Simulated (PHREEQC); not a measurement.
Make-up at 25 °C: 0.26 mol HF, 0.0083 mol (CH3)4NF and 0.0011 mol H3PO4 per kg of water. Closed to the air; pH follows from the charge balance.

Equilibrium calculation in PHREEQC: ion-association model, phreeqc.dat.

Precipitation was switched off in this run.

Q: Order these F species by the share of F that they hold, largest first: HF, F-, HF2-.

A: HF (87 %), HF2- (8.5 %), F- (4.8 %)

The pH is 1.84 and the ionic strength 0.0245 mol/kgw. (CH3)4N+ isn't in the database: it is added as a free cation with an ion size of 4 Å.
